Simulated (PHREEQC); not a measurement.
Arsenic or selenium liquor (model solution)

Solution (25 °C): 0.0097 mol NaAsO2 and 0.00026 mol ZnSO4 per kg of water. Closed to the air; pH follows from the charge balance.

Equilibrium calculation in PHREEQC: ion-association model, wateq4f.dat.

Each row changes one thing in this solution. Precipitation was switched off in this run.

```
case                                               pH  ionic strength (mol/kgw)
----------------------------------------------  -----  ------------------------
as made                                         10.21                   0.00995
ZnSO4 from 0.00026 to 5.2e-05 mol/kgw           10.45                   0.00975
ZnSO4 from 0.00026 to 0.00013 mol/kgw           10.35                   0.00982
NaAsO2 replaced by Na3PO4 at the same molality      ?                    0.0453
NaAsO2 left out                                     ?                  0.000996
ZnSO4 left out                                  10.51                   0.00970
```

Fill in the missing entries.


- NaAsO2 replaced by Na3PO4 at the same molality, pH: 11.67
- NaAsO2 left out, pH: 6.30

Some of these states are supersaturated (in Zn(OH)2-e, Zn(OH)2-a, for instance).
